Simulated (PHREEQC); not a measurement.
PHREEQC input (Pitzer model, pitzer.dat):

```
SOLUTION 1
  temp 25
  units mmol/kgw
  pH 7 charge
  S(6) 6.7
  C(4) 2
END
```

Output (species under 1e-10 mol/kgw left out):

```
Initial solution 1.

-----------------------------Solution composition------------------------------

	Elements           Molality       Moles

	C(4)              2.000e-03   2.000e-03
	S(6)              6.700e-03   6.700e-03

----------------------------Description of solution----------------------------

                                       pH  =   2.021      Charge balance
                                       pe  =   4.000
    Specific Conductance (µS/cm,  25°C)  = 4173
                        Density (g/cm³)  =   0.99755
                               Volume (L)  =   1.00320
                        Activity of water  =   1.000
                 Ionic strength (mol/kgw)  =   1.503e-02
                       Mass of water (kg)  =   1.000e+00
                 Total alkalinity (eq/kg)  =  -1.340e-02
                       Total CO2 (mol/kg)  =   2.000e-03
                       Temperature (°C)  =  25.00
                  Electrical balance (eq)  =   3.394e-14
 Percent error, 100*(Cat-|An|)/(Cat+|An|)  =   0.00
                               Iterations  =  15
                         Gamma iterations  =   3
                      Osmotic coefficient  =   0.93711
                         Density of water  =   0.99704
                                  Total H  = 1.110258e+02
                                  Total O  = 5.553702e+01

----------------------------Distribution of species----------------------------

                                                    MacInnes  MacInnes
                                MacInnes       Log       Log       Log    mole V
   Species          Molality    Activity  Molality  Activity     Gamma  cm³/mol

   H+              1.087e-02   9.522e-03    -1.964    -2.021    -0.057      0.00
   H2O             5.551e+01   9.997e-01     1.744    -0.000     0.000     18.07
C(4)          2.000e-03
   CO2             2.000e-03   2.001e-03    -2.699    -2.699     0.000     34.43
   HCO3-           1.094e-07   9.570e-08    -6.961    -7.019    -0.058     24.86
S(6)          6.700e-03
   SO4-2           4.167e-03   2.478e-03    -2.380    -2.606    -0.226     14.83
   HSO4-           2.533e-03   2.248e-03    -2.596    -2.648    -0.052     40.36

------------------------------Saturation indices-------------------------------

  Phase               SI** log IAP   log K(298 K,   1 atm)

  CO2(g)           -1.23     -2.70   -1.47  CO2
  H2O(g)           -1.50     -0.00    1.50  H2O

**For a gas, SI = log10(fugacity). Fugacity = pressure * phi / 1 atm.
  For ideal gases, phi = 1.
```

Precipitation was switched off in this run. Rows of some solids may be left out of the saturation table. The pe isn't typed and stays at its default of 4, so the indices of metals, sulfur and redox gases mean little.
